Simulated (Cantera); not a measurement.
An isothermal, constant-pressure homogeneous reactor starts with 10.6 % CH4, 88.0 % H2, 1.41 % CO2, at 2775 K and 1330 Pa.

Detailed kinetics in Cantera: GRI-Mech 3.0 (53 species, 325 reactions). GRI-Mech 3.0 stops at C3 and has no aromatics, soot or wall deposition, so with more carbon than oxygen in the feed, carbon stays in small species such as C2H2 where larger ones or solid carbon would form. Radical loss at walls, strong at low pressure, is not modelled.

x: mole fraction; the columns are a selection and need not sum to one.

| t (s) | x CH4 | x H2 | x CO2 | x H2O | x CH2CO | x H2O2 |
|---|---|---|---|---|---|---|
| 7.00e-5 | 0.0792 | 0.869 | 0.0132 | 0.000598 | ___ | <1e-12 |
| 0.000252 | 0.0373 | 0.864 | 0.00786 | 0.00481 | ___ | 2.06e-12 |
| 0.000910 | 0.00577 | 0.873 | 0.000532 | 0.00977 | ___ | 2.32e-12 |
| 0.00328 | 0.000778 | 0.862 | 1.69e-5 | 0.00516 | ___ | <1e-12 |
| 0.0118 | 8.32e-5 | 0.830 | 3.37e-7 | 7.73e-5 | ___ | <1e-12 |
| 0.0427 | 7.10e-6 | 0.743 | 7.98e-11 | 1.80e-8 | 8.92e-10 | <1e-12 |
| 0.154 | 1.16e-6 | 0.588 | 1.55e-11 | 3.05e-9 | 1.79e-10 | <1e-12 |
| 0.555 | 4.57e-7 | 0.495 | 7.12e-12 | 1.25e-9 | 8.13e-11 | <1e-12 |
| 2.00 | 4.40e-7 | 0.491 | 6.90e-12 | 1.21e-9 | 7.88e-11 | <1e-12 |

**Question.** Some entries are withheld; supply them.

**Answer.** 
- 7.00e-5, x CH2CO: 3.73e-8
- 0.000252, x CH2CO: 2.14e-6
- 0.000910, x CH2CO: 7.79e-6
- 0.00328, x CH2CO: 4.67e-6
- 0.0118, x CH2CO: 8.27e-8
